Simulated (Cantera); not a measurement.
Input: 1 mol Al(CH3)3, a varied amount of H2O, 6.2 mol N2, held at 0.00170 bar.

These are equilibrium values from Cantera (NASA tables, ideal gas, pure condensed phases), not measurements of a reactor. Candidate condensed phases: Al, AlN, Al2O3, C, C6H6, C7H8, C8H18, H2O; 148 gas species. The feed counts by its element totals alone. Mutual solubility and eutectic melting of coexisting phases are not modelled. Condensed phases not in the tables: aluminium oxynitride. Kinetics and transport are ignored.

Question: What condenses at these points (T in °C, n(H2O) in mol): (1550, 2.9); (850, 15); (750, 2.9); (1750, 2.9); (1650, 16); (1850, 4.2); (1150, 4.2); (1950, 15)?

Answer: 
```tsv
T (°C)	n(H2O) in mol	condensed phases	Al condensed (%)
1550	2.9	AlN + C	79.4
850	15	Al2O3	100.0
750	2.9	Al2O3 + C	100.0
1750	2.9	gas only	0.0
1650	16	Al2O3	100.0
1850	4.2	Al2O3	76.2
1150	4.2	AlN + Al2O3	100.0
1950	15	Al2O3	99.7
```
